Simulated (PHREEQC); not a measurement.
PHREEQC input (ion-association model, phreeqc.dat):

```
SOLUTION 1
  temp 20
  pressure 50
  units mmol/kgw
  pH 7 charge
  Br 29
  Sr 14.5
END
```

Output (species under 1e-10 mol/kgw left out):

```
Initial solution 1.

-----------------------------Solution composition------------------------------

	Elements           Molality       Moles

	Br                2.900e-02   2.900e-02
	Sr                1.450e-02   1.450e-02

----------------------------Description of solution----------------------------

                                       pH  =   7.052      Charge balance
                                       pe  =   4.000
    Specific Conductance (µS/cm,  20°C)  = 2897
                        Density (g/cm³)  =   1.00357
                               Volume (L)  =   1.00002
                        Activity of water  =   0.999
                 Ionic strength (mol/kgw)  =   4.350e-02
                       Mass of water (kg)  =   1.000e+00
                 Total alkalinity (eq/kg)  =  -7.354e-19
                       Temperature (°C)  =  20.00
                           Pressure (atm)  = 50.00
                  Electrical balance (eq)  =  -3.969e-17
 Percent error, 100*(Cat-|An|)/(Cat+|An|)  =  -0.00
                               Iterations  =   4
                                  Total H  = 1.110124e+02
                                  Total O  = 5.550622e+01

----------------------------Distribution of species----------------------------

                                               Log       Log       Log    mole V
   Species          Molality    Activity  Molality  Activity     Gamma  cm³/mol

   H+              1.030e-07   8.869e-08    -6.987    -7.052    -0.065      0.00
   OH-             9.806e-08   8.064e-08    -7.009    -7.093    -0.085     -3.87
   H2O             5.551e+01   9.993e-01     1.744    -0.000     0.000     18.01
Br            2.900e-02
   Br-             2.900e-02   2.372e-02    -1.538    -1.625    -0.087     24.56
Sr            1.450e-02
   Sr+2            1.450e-02   7.194e-03    -1.839    -2.143    -0.304    -16.80
   SrOH+           4.992e-09   4.167e-09    -8.302    -8.380    -0.078     (0)

------------------------------Saturation indices-------------------------------

  Phase               SI** log IAP   log K(293 K,  50 atm)

  H2(g)           -22.14    -25.26   -3.11  H2
  H2O(g)           -1.62     -0.00    1.62  H2O
  O2(g)           -40.67    -43.55   -2.88  O2

**For a gas, SI = log10(fugacity). Fugacity = pressure * phi / 1 atm.
  For ideal gases, phi = 1.
```

Precipitation was switched off in this run. Under pressure, the constants of complexes without a molar volume in the database are unreliable. Rows of some solids may be left out of the saturation table. The pe isn't typed and stays at its default of 4, so the indices of metals, sulfur and redox gases mean little. Solids without a molar volume get a wrong pressure term in the table.
